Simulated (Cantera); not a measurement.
Source: NASA polynomial tables (part measured, part estimated), evaluated in Cantera. Values are per mole of reaction as written; species without (g) are pure solids or liquids, kept so even where they would boil at 1 bar.

2 CrN + O3(g) ⇌ Cr2O3 + N2(g), with ΔH° = -1042.3 kJ and ΔS° = -42.0 J/K at 300 K.

### Question
How far is the shortcut ΔG° ≈ ΔH°(300 K) − T·ΔS°(300 K) from the full temperature-dependent value at 1400, 1500, 1600, 1700, 1800, 1900 K?

### Answer
```json
[
 {"T (K)": "1400", "shortcut (kJ)": "-983.5", "full (kJ)": "-984.2", "difference (kJ)": "0.7", "difference in log10 K": "-0.03"},
 {"T (K)": "1500", "shortcut (kJ)": "-979.3", "full (kJ)": "-980.0", "difference (kJ)": "0.7", "difference in log10 K": "-0.02"},
 {"T (K)": "1600", "shortcut (kJ)": "-975.1", "full (kJ)": "-975.8", "difference (kJ)": "0.6", "difference in log10 K": "-0.02"},
 {"T (K)": "1700", "shortcut (kJ)": "-970.9", "full (kJ)": "-971.5", "difference (kJ)": "0.5", "difference in log10 K": "-0.02"},
 {"T (K)": "1800", "shortcut (kJ)": "-966.7", "full (kJ)": "-967.1", "difference (kJ)": "0.4", "difference in log10 K": "-0.01"},
 {"T (K)": "1900", "shortcut (kJ)": "-962.5", "full (kJ)": "-962.7", "difference (kJ)": "0.2", "difference in log10 K": "0.00"}
]
```
The shortcut ignores the heat-capacity change of the reaction.
